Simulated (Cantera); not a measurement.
CH3Cl + Si + H2 (fluorocarbon and chlorocarbon gases)

Charge: 1 mol CH3Cl, 0.056 mol Si, a varied amount of H2, equilibrated at 100000 Pa.

Cantera equilibrium calculation (NASA polynomials, part measured and part estimated; ideal gas, pure solids and liquids). Candidate condensed phases: C, C6H6, C7H8, C8H18, Si, SiC; 109 gas species. The tables' values for SiCl3 are old estimates. The numbers say what is thermodynamically allowed, not how fast it happens.

Stable condensed phases:

```
T in K \ n(H2) in mol
         0.23 0.38 0.63  1.1  1.8    3  4.9  8.2
   2298     A    A    A    A    A    B    B    B
   2223     A    A    A    A    A    B    B    B
   2148     A    A    A    A    B    B    B    B
   2073     A    A    A    A    B    B    B    B
   1998     A    A    A    B    B    B    B    B
   1923     A    A    A    B    B    B    B    B
   1848     A    A    B    B    B    B    B    B
   1773     A    B    B    B    B    B    B    B
   1698     B    B    B    B    B    B    B    B
   1623     B    B    B    B    B    B    B    B
   1548     A    B    B    B    B    B    B    B
   1473     A    A    A    B    B    B    B    B
```

A: C; B: C + SiC.
